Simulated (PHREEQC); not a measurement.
Part of a PHREEQC output (ion-association model, phreeqc.dat) (species under 1e-09 mol/kgw left out):

```
Initial solution 1.

-----------------------------Solution composition------------------------------

	Elements           Molality       Moles

	C(4)              9.400e-04   9.400e-04
	Na                4.300e-03   4.300e-03
	S(-2)             1.680e-03   1.680e-03

----------------------------Description of solution----------------------------

                                       pH  =  11.060      Charge balance
                                       pe  =   4.000
    Specific Conductance (µS/cm,  20°C)  = 508
                        Density (g/cm³)  =   0.99841
                               Volume (L)  =   1.00182
                        Activity of water  =   1.000
                 Ionic strength (mol/kgw)  =   5.060e-03
                       Mass of water (kg)  =   1.000e+00
                 Total alkalinity (eq/kg)  =   4.300e-03
                       Total CO2 (mol/kg)  =   9.400e-04
                       Temperature (°C)  =  20.00
                  Electrical balance (eq)  =  -5.181e-16
 Percent error, 100*(Cat-|An|)/(Cat+|An|)  =  -0.00
                               Iterations  =   8
                                  Total H  = 1.110151e+02
                                  Total O  = 5.550989e+01

----------------------------Distribution of species----------------------------

                                               Log       Log       Log    mole V
   Species          Molality    Activity  Molality  Activity     Gamma  cm³/mol

   OH-             8.487e-04   7.862e-04    -3.071    -3.104    -0.033     -4.29
   H2O             5.551e+01   9.999e-01     1.744    -0.000     0.000     18.05
C(4)          9.400e-04
   CO3-2           7.756e-04   5.779e-04    -3.110    -3.238    -0.128     -5.59
   HCO3-           1.286e-04   1.195e-04    -3.891    -3.923    -0.032     24.32
   NaCO3-          3.553e-05   3.295e-05    -4.449    -4.482    -0.033     -1.49
   NaHCO3          2.733e-07   2.736e-07    -6.563    -6.563     0.001      1.80
   CO2             2.503e-09   2.506e-09    -8.602    -8.601     0.001     34.19
Na            4.300e-03
   Na+             4.264e-03   3.957e-03    -2.370    -2.403    -0.032     -1.70
   NaCO3-          3.553e-05   3.295e-05    -4.449    -4.482    -0.033     -1.49
   NaHCO3          2.733e-07   2.736e-07    -6.563    -6.563     0.001      1.80
S(-2)         1.680e-03
   HS-             1.660e-03   1.537e-03    -2.780    -2.813    -0.033     20.38
   S-2             2.025e-05   1.505e-05    -4.693    -4.822    -0.129     (0)
   H2S             1.368e-07   1.369e-07    -6.864    -6.863     0.001     37.14

------------------------------Saturation indices-------------------------------

  Phase               SI** log IAP   log K(293 K,   1 atm)

  CO2(g)           -7.19     -8.60   -1.41  CO2
  H2(g)           -30.16    -33.25   -3.09  H2
  H2O(g)           -1.63     -0.00    1.63  H2O
  H2S(g)           -5.87    -13.87   -8.00  H2S
  O2(g)           -24.67    -27.52   -2.85  O2
  Sulfur           18.26     23.26    5.00  S

**For a gas, SI = log10(fugacity). Fugacity = pressure * phi / 1 atm.
  For ideal gases, phi = 1.
```

Problem. What share of the C does its main species hold, and what mean charge does dissolved C carry?

Solution. CO3-2 holds 83 % of the C; over all its species the charge per C is -1.82.

No solid was allowed to form. Rows of some solids may be left out of the saturation table. The pe isn't typed and stays at its default of 4, so the indices of metals, sulfur and redox gases mean little.
